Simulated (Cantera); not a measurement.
Source: NASA polynomial tables (part measured, part estimated), evaluated in Cantera. Values are per mole of reaction as written; species without (g) are pure solids or liquids, kept so even where they would boil at 1 bar.

Task: Between 375 and 500 K, where is each reaction favourable under standard conditions?
- NH₃(g) + 4 HgO → NO(g) + 3 OH(g) + 4 Hg

Result: 
- NH₃(g) + 4 HgO → NO(g) + 3 OH(g) + 4 Hg: ΔG° is 396 kJ at 375 K and 322 kJ at 500 K; it stays positive (K < 1). ΔH° is 618 kJ and ΔS° 592 J/K at 500 K.
